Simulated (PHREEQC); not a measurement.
Brackish or sea water: an equilibrium model

Synthetic water in mg/kgw, 25 °C, pH 6.73:

```tsv
constituent	mg/kgw
Na	6740
K	1070
Ca	670
Mg	717
Cl	12800
S(6) as SO4	1910
Alkalinity as HCO3	65.1
Li	34
Sr	144
```

Valence states are taken as typed.

The numbers come from PHREEQC with the ion-association model, phreeqc.dat.

```yaml
ionic_strength: 0.450 mol/kgw
activity_of_water: 0.987
specific_conductance: 35300 µS/cm
density: 1.015 g/cm³
charge_balance_error: 2.4 %
```

```csv
species,molality,activity,log γ
Cl-,0.361,0.237,-0.182
Na+,0.290,0.208,-0.143
K+,0.0270,0.0175,-0.186
Mg+2,0.0257,0.00762,-0.529
Ca+2,0.0152,0.00403,-0.577
SO4-2,0.0107,0.00229,-0.669
Li+,0.00485,0.00345,-0.147
MgSO4,0.00368,0.00409,0.045
NaSO4-,0.00342,0.00239,-0.156
Sr+2,0.00148,0.000390,-0.579
```

This is a speciation only: nothing precipitates in the calculation. Examples of supersaturated solids here: Celestite. Others may be too.
